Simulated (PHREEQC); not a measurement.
Part of a PHREEQC output (Pitzer model, pitzer.dat) (species under 1e-09 mol/kgw left out):

```
Initial solution 1.

-----------------------------Solution composition------------------------------

	Elements           Molality       Moles

	B                 1.200e-02   1.200e-02
	C(4)              5.085e-01   5.085e-01  Equilibrium with CO2(g)
	Cl                1.200e-01   1.200e-01
	K                 1.100e+00   1.100e+00

----------------------------Description of solution----------------------------

                                       pH  =  10.328      Charge balance
                                       pe  =   4.000
    Specific Conductance (µS/cm,  85°C)  = 183896
                        Density (g/cm³)  =   1.03052
                               Volume (L)  =   1.04698
                        Activity of water  =   0.974
                 Ionic strength (mol/kgw)  =   1.551e+00
                       Mass of water (kg)  =   1.000e+00
                 Total alkalinity (eq/kg)  =   9.800e-01
                       Total CO2 (mol/kg)  =   5.085e-01
                       Temperature (°C)  =  85.00
                           Pressure (atm)  = 50.00
                  Electrical balance (eq)  =  -1.882e-11
 Percent error, 100*(Cat-|An|)/(Cat+|An|)  =  -0.00
                               Iterations  =  17
                         Gamma iterations  =   4
                      Osmotic coefficient  =   0.84141
                         Density of water  =   0.97086
                                  Total H  = 1.111271e+02
                                  Total O  = 5.708860e+01

----------------------------Distribution of species----------------------------

                                                    MacInnes  MacInnes
                                MacInnes       Log       Log       Log    mole V
   Species          Molality    Activity  Molality  Activity     Gamma  cm³/mol

   OH-             9.348e-03   6.866e-03    -2.029    -2.163    -0.134     -1.39
   H2O             5.551e+01   9.738e-01     1.744    -0.012     0.000     18.56
B             1.200e-02
   B(OH)4-         1.143e-02   5.670e-03    -1.942    -2.246    -0.304     (0)
   B(OH)3          5.708e-04   4.288e-04    -3.244    -3.368    -0.124     41.69
   B3O3(OH)4-      1.829e-07   6.077e-08    -6.738    -7.216    -0.479     (0)
   B4O5(OH)4-2     4.672e-08   1.467e-09    -7.330    -8.834    -1.503     (0)
C(4)          5.085e-01
   CO3-2           4.507e-01   5.622e-02    -0.346    -1.250    -0.904      1.49
   HCO3-           5.784e-02   3.475e-02    -1.238    -1.459    -0.221     28.94
   CO2             3.183e-06   3.557e-06    -5.497    -5.449     0.048     37.63
Cl            1.200e-01
   Cl-             1.200e-01   6.877e-02    -0.921    -1.163    -0.242     18.91
K             1.100e+00
   K+              1.100e+00   5.903e-01     0.041    -0.229    -0.270     11.22

------------------------------Saturation indices-------------------------------

  Phase               SI** log IAP   log K(358 K,  50 atm)

  Boric_acid,s     -3.31     -3.37   -0.06  B(OH)3
  CO2(g)           -3.50     -5.45   -1.95  CO2	 Pressure   0.0 atm, phi 1.000
  H2O(g)           -0.25     -0.01    0.23  H2O
  K2B4O7:4H2O      -7.04      6.74   13.78  K2B4O7:4H2O
  Kalicinite       -1.86    -11.81   -9.95  KHCO3
  KB5O8:4H2O      -11.26     -6.70    4.55  KB5O8:4H2O
  Sylvite          -2.69     -1.39    1.29  KCl

**For a gas, SI = log10(fugacity). Fugacity = pressure * phi / 1 atm.
  For ideal gases, phi = 1.
```

### Question
What share of the B does its main species hold, and what mean charge does dissolved B carry?

### Answer
B(OH)4- holds 95 % of the B; over all its species the charge per B is -0.95.

This is a speciation only: nothing precipitates in the calculation. In brines, pH and single-ion activities rest on the MacInnes convention. Under pressure, the constants of complexes without a molar volume in the database are unreliable. Constants without temperature data keep their 25 °C values here. Rows of some solids may be left out of the saturation table. The pe isn't typed and stays at its default of 4, so the indices of metals, sulfur and redox gases mean little. Solids whose constants lack an enthalpy keep their 25 °C log K in the table. Solids without a molar volume get a wrong pressure term in the table.
